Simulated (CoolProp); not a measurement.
A single-stage vapour-compression cycle with the fluid: evaporating at 263.15 K (dew point), condensing at 313.15 K (bubble point), superheat 2 K, subcooling 2 K, compressor efficiency 0.6, no pressure losses. The same conditions are run with several fluids, on thermodynamics alone (safety and materials aside).

The numbers come from the reference Helmholtz-energy equation of state of each fluid (R245ca: Zhou 2016; R1234ze(E): Thol 2016; 1-butene: Lemmon 2005; n-butane: Bücker 2006; R236FA: Pan 2012; R1224YDZ: Akasaka 2023) in CoolProp.

```csv
fluid,cooling COP,pressure ratio,discharge temperature (K),refrigerating effect (kJ/kg),volumetric capacity (kJ/m³)
R245ca,2.60,8.40,336.6,160,203
R1234ze(E),2.45,5.20,[?],[?],1020
1-butene,2.62,5.23,342.7,290,671
n-butane,2.59,5.44,334.5,282,534
R236FA,[?],6.23,325.4,[?],534
R1224YDZ,2.58,[?],334.7,128,308
```

Q: Some entries are withheld; supply them.

A: 
- R1234ze(E), discharge temperature (K): 333.3
- R1234ze(E), refrigerating effect (kJ/kg): 127
- R236FA, cooling COP: 2.43
- R236FA, refrigerating effect (kJ/kg): 107
- R1224YDZ, pressure ratio: 7.00
